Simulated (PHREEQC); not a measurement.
PHREEQC input (ion-association model, phreeqc.dat):

```
SOLUTION 1
  temp 65
  units mol/kgw
  pH 7 charge
  Br 0.12
  S(6) 0.0996
  Zn 0.093
  Mn(2) 0.0066
END
```

Output:

```
Initial solution 1.

-----------------------------Solution composition------------------------------

	Elements           Molality       Moles

	Br                1.200e-01   1.200e-01
	Mn(2)             6.600e-03   6.600e-03
	S(6)              9.960e-02   9.960e-02
	Zn                9.300e-02   9.300e-02

----------------------------Description of solution----------------------------

                                       pH  =   1.343      Charge balance
                                       pe  =   4.000
    Specific Conductance (µS/cm,  65°C)  = 62032
                        Density (g/cm³)  =   1.00157
                               Volume (L)  =   1.02412
                        Activity of water  =   0.994
                 Ionic strength (mol/kgw)  =   3.124e-01
                       Mass of water (kg)  =   1.000e+00
                 Total alkalinity (eq/kg)  =  -1.200e-01
                       Temperature (°C)  =  65.00
                  Electrical balance (eq)  =   2.741e-15
 Percent error, 100*(Cat-|An|)/(Cat+|An|)  =   0.00
                               Iterations  =  11
                                  Total H  = 1.111324e+02
                                  Total O  = 5.590462e+01

----------------------------Distribution of species----------------------------

                                               Log       Log       Log    mole V
   Species          Molality    Activity  Molality  Activity     Gamma  cm³/mol

   H+              5.918e-02   4.544e-02    -1.228    -1.343    -0.115      0.00
   OH-             4.222e-12   2.749e-12   -11.375   -11.561    -0.186     -3.01
   H2O             5.551e+01   9.940e-01     1.744    -0.003     0.000     18.37
Br            1.200e-01
   Br-             1.195e-01   7.585e-02    -0.923    -1.120    -0.197     25.68
   ZnBr+           4.719e-04   3.371e-04    -3.326    -3.472    -0.146     (0)
   ZnBr2           9.473e-06   1.018e-05    -5.024    -4.992     0.031     (0)
H(0)          1.915e-14
   H2              9.573e-15   1.029e-14   -14.019   -13.988     0.031     28.58
Mn(2)         6.600e-03
   Mn+2            5.035e-03   1.322e-03    -2.298    -2.879    -0.581    -17.32
   MnSO4           1.565e-03   1.682e-03    -2.806    -2.774     0.031     11.30
   MnOH+           1.901e-11   1.318e-11   -10.721   -10.880    -0.159     (0)
   Mn(OH)3-        3.165e-34   2.194e-34   -33.500   -33.659    -0.159     (0)
O(0)          0.000e+00
   O2              0.000e+00   0.000e+00   -53.059   -53.028     0.031     32.59
S(6)          9.960e-02
   HSO4-           6.082e-02   4.344e-02    -1.216    -1.362    -0.146     42.07
   ZnSO4           1.765e-02   1.896e-02    -1.753    -1.722     0.031     17.64
   SO4-2           1.628e-02   3.649e-03    -1.788    -2.438    -0.649     18.76
   Zn(SO4)2-2      1.647e-03   4.287e-04    -2.783    -3.368    -0.585     10.59
   MnSO4           1.565e-03   1.682e-03    -2.806    -2.774     0.031     11.30
Zn            9.300e-02
   Zn+2            7.323e-02   1.690e-02    -1.135    -1.772    -0.637    -26.18
   ZnSO4           1.765e-02   1.896e-02    -1.753    -1.722     0.031     17.64
   Zn(SO4)2-2      1.647e-03   4.287e-04    -2.783    -3.368    -0.585     10.59
   ZnBr+           4.719e-04   3.371e-04    -3.326    -3.472    -0.146     (0)
   ZnBr2           9.473e-06   1.018e-05    -5.024    -4.992     0.031     (0)
   ZnOH+           8.236e-09   5.883e-09    -8.084    -8.230    -0.146     (0)
   Zn(OH)2         9.473e-17   1.018e-16   -16.024   -15.992     0.031     (0)
   Zn(OH)3-        9.859e-27   7.042e-27   -26.006   -26.152    -0.146     (0)
   Zn(OH)4-2       9.380e-38   2.441e-38   -37.028   -37.612    -0.585     (0)

------------------------------Saturation indices-------------------------------

  Phase               SI** log IAP   log K(338 K,   1 atm)

  H2(g)           -10.85    -13.99   -3.14  H2
  H2O(g)           -0.61     -0.00    0.61  H2O
  Hausmannite     -42.21     10.09   52.30  Mn3O4
  Manganite       -20.20      5.14   25.34  MnOOH
  O2(g)           -49.95    -53.03   -3.08  O2
  Pyrochroite     -15.40     -0.20   15.20  Mn(OH)2
  Pyrolusite      -25.25     10.48   35.73  MnO2:H2O
  Zn(OH)2(e)      -10.59      0.91   11.50  Zn(OH)2

**For a gas, SI = log10(fugacity). Fugacity = pressure * phi / 1 atm.
  For ideal gases, phi = 1.
```

Precipitation was switched off in this run. Complexes and solids missing from the database can't appear. Away from 25 °C the constants follow the database's enthalpies or fits; those with neither stay at their 25 °C values. Rows of some solids may be left out of the saturation table. The pe isn't typed and stays at its default of 4, so the indices of metals, sulfur and redox gases mean little. Solids whose constants lack an enthalpy keep their 25 °C log K in the table.
